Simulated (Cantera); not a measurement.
Cantera run:

```python
import numpy as np
import cantera as ct

gas_names = """
    C CF CF2 CF3 CF4 C2 C2F2 C2F4 C3 C4 C5 F F2
""".split()
cond_names = """
    C(gr)
""".split()


def load(file, names, dense=False):
    # The tables refer to 1 bar. Condensed volumes are neglected.
    table = {s.name: s for s in ct.Species.list_from_file(file)}
    out = []
    for n in names:
        d = dict(table[n].input_data)
        d["thermo"] = dict(d["thermo"], **{"reference-pressure": 1e5})
        if dense:
            d["equation-of-state"] = {"model": "constant-volume", "density": "1e6 g/cm^3"}
        out.append(ct.Species.from_dict(d))
    return out


gas = ct.Solution(thermo="ideal-gas", species=load("nasa_gas.yaml", gas_names))
cond = {s.name: ct.Solution(thermo="fixed-stoichiometry", species=[s], name=s.name)
        for s in load("nasa_condensed.yaml", cond_names, dense=True)}
atoms = {
    'c-C4F8': {'C': 4, 'F': 8},
}
top_T = {'C(gr)': 4500}  # K; cautious upper limits of use, not melting points


def equilibrate(T, P, feed):
    n = {}
    for name, mol in feed.items():
        for a, k in atoms[name].items():
            n[a] = n.get(a, 0.0) + k * mol
    gas.TPX = T, P, n
    mass = sum(n.values()) * gas.mean_molecular_weight
    gas.equilibrate("TP")
    valid = [c for c in cond.values() if c.min_temp <= T <= top_T.get(c.name, c.max_temp)]
    mix = ct.Mixture([(gas, mass / gas.mean_molecular_weight)] + [(c, 0.0) for c in valid])
    mix.T, mix.P = T, P
    mix.equilibrate("TP", solver="vcs", rtol=1e-11, max_steps=5000)
    return mix


results = []
feed = {'c-C4F8': 1}  # mol
P = 13332.2  # Pa
for T in [1623, 1673, 1723, 1773, 1823, 1873, 1923, 1973, 2023, 2073, 2123, 2173]:
    mix = equilibrate(T, P, feed)
    results.append((T, P, feed, dict(zip(mix.species_names, mix.species_moles))))
    x = sorted(zip(gas.X, gas.species_names), reverse=True)
    print(f"T = {T:g} K  P = {P:g} Pa  gas = {mix.phase_moles(0):.4g} mol")
    print("   x: " + "  ".join(f"{s} {v:.3e}" for v, s in x if v > 0.001))
    print("   condensed (mol): " + ("  ".join(f"{mix.phase(i).name} {mix.phase_moles(i):.4g}"
          for i in range(1, mix.n_phases) if mix.phase_moles(i) > 1e-12) or "none"))
```

It prints:

```
T = 1623 K  P = 13332.2 Pa  gas = 2.001 mol
   x: CF4 9.991e-01
   condensed (mol): C(gr) 1.999
T = 1673 K  P = 13332.2 Pa  gas = 2.002 mol
   x: CF4 9.984e-01  CF2 1.179e-03
   condensed (mol): C(gr) 1.999
T = 1723 K  P = 13332.2 Pa  gas = 2.003 mol
   x: CF4 9.971e-01  CF2 2.104e-03
   condensed (mol): C(gr) 1.998
T = 1773 K  P = 13332.2 Pa  gas = 2.005 mol
   x: CF4 9.951e-01  CF2 3.628e-03
   condensed (mol): C(gr) 1.996
T = 1823 K  P = 13332.2 Pa  gas = 2.008 mol
   x: CF4 9.918e-01  CF2 6.065e-03  CF3 1.283e-03
   condensed (mol): C(gr) 1.994
T = 1873 K  P = 13332.2 Pa  gas = 2.013 mol
   x: CF4 9.868e-01  CF2 9.847e-03  CF3 1.900e-03  F 1.401e-03
   condensed (mol): C(gr) 1.99
T = 1923 K  P = 13332.2 Pa  gas = 2.021 mol
   x: CF4 9.793e-01  CF2 1.556e-02  CF3 2.752e-03  F 2.374e-03
   condensed (mol): C(gr) 1.984
T = 1973 K  P = 13332.2 Pa  gas = 2.032 mol
   x: CF4 9.682e-01  CF2 2.395e-02  F 3.913e-03  CF3 3.898e-03
   condensed (mol): C(gr) 1.976
T = 2023 K  P = 13332.2 Pa  gas = 2.049 mol
   x: CF4 9.523e-01  CF2 3.597e-02  F 6.282e-03  CF3 5.401e-03
   condensed (mol): C(gr) 1.964
T = 2073 K  P = 13332.2 Pa  gas = 2.074 mol
   x: CF4 9.300e-01  CF2 5.272e-02  F 9.840e-03  CF3 7.322e-03
   condensed (mol): C(gr) 1.947
T = 2123 K  P = 13332.2 Pa  gas = 2.109 mol
   x: CF4 8.996e-01  CF2 7.546e-02  F 1.505e-02  CF3 9.704e-03
   condensed (mol): C(gr) 1.923
T = 2173 K  P = 13332.2 Pa  gas = 2.157 mol
   x: CF4 8.593e-01  CF2 1.054e-01  F 2.250e-02  CF3 1.256e-02
   condensed (mol): C(gr) 1.891
```

Equilibrium computed with Cantera from the NASA thermochemical tables; the gas is ideal and each condensed phase is pure. The feed counts by its element totals alone. The tables' values for C2F4 are old estimates; treat these amounts as uncertain. Gases not in the tables: C2F6 and larger saturated fluorocarbons.
